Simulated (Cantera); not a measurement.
A freely propagating, adiabatic, planar premixed flame of C₂H₆ : O₂ : N₂ = 1 : 2.69 : 10.1 (molar parts), equivalence ratio 1.3, unburnt at 400 K and 10.0 bar; mixture-averaged transport, grid criteria slope 0.08 and curve 0.16, no radiation.

Detailed kinetics in Cantera: GRI-Mech 3.0 (53 species, 325 reactions). Burning velocities carry a grid error of a few per cent, more on coarse grids.

Question: Predict: laminar burning velocity; thermal thickness; peak x(H₂O₂); peak x(OH); peak x(CH₂CO); peak x(H).

Answer: 
| Quantity | Result |
|---|---|
| laminar burning velocity | 26.7 cm/s |
| thermal thickness | 0.0713 mm |
| peak x(H₂O₂) | 0.000335 |
| peak x(OH) | 0.00125 |
| peak x(CH₂CO) | 0.00171 |
| peak x(H) | 0.00213 |
